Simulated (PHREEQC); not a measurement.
PHREEQC input (ion-association model, wateq4f.dat):

```
SOLUTION 1
  temp 20
  units mmol/kgw
  pH 7 charge
  Se(4) 5.9
  Na 11.8
END
```

Output (species under 1e-12 mol/kgw left out):

```
Initial solution 1.

-----------------------------Solution composition------------------------------

	Elements           Molality       Moles

	Na                1.180e-02   1.180e-02
	Se(4)             5.900e-03   5.900e-03

----------------------------Description of solution----------------------------

                                       pH  =  10.102      Charge balance
                                       pe  =   4.000
                        Activity of water  =   1.000
                 Ionic strength (mol/kgw)  =   1.760e-02
                       Mass of water (kg)  =   1.000e+00
                 Total alkalinity (eq/kg)  =  -6.389e-16
                       Temperature (°C)  =  20.00
                  Electrical balance (eq)  =  -7.674e-15
 Percent error, 100*(Cat-|An|)/(Cat+|An|)  =  -0.00
                               Iterations  =   8
                                  Total H  = 1.110126e+02
                                  Total O  = 5.552401e+01

----------------------------Distribution of species----------------------------

                                               Log       Log       Log    mole V
   Species          Molality    Activity  Molality  Activity     Gamma  cm³/mol

   OH-             9.815e-05   8.583e-05    -4.008    -4.066    -0.058     (0)
   H+              8.836e-11   7.907e-11   -10.054   -10.102    -0.048      0.00
   H2O             5.551e+01   9.997e-01     1.744    -0.000     0.000     18.05
Na            1.180e-02
   Na+             1.180e-02   1.038e-02    -1.928    -1.984    -0.056     (0)
Se(4)         5.900e-03
   SeO3-2          5.802e-03   3.446e-03    -2.236    -2.463    -0.226     (0)
   HSeO3-          9.815e-05   8.616e-05    -4.008    -4.065    -0.057     (0)
   H2SeO3          3.816e-12   3.831e-12   -11.418   -11.417     0.002     (0)

------------------------------Saturation indices-------------------------------

  Phase               SI** log IAP   log K(293 K,   1 atm)

  H2(g)           -28.20    -31.33   -3.13  H2
  H2O(g)           -1.64     -0.00    1.64  H2O
  O2(g)           -28.50    -31.36   -2.85  O2
  SeO2            -14.29    -22.67   -8.38  SeO2

**For a gas, SI = log10(fugacity). Fugacity = pressure * phi / 1 atm.
  For ideal gases, phi = 1.
```

Precipitation was switched off in this run. Rows of some solids may be left out of the saturation table. The pe isn't typed and stays at its default of 4, so the indices of metals, sulfur and redox gases mean little.
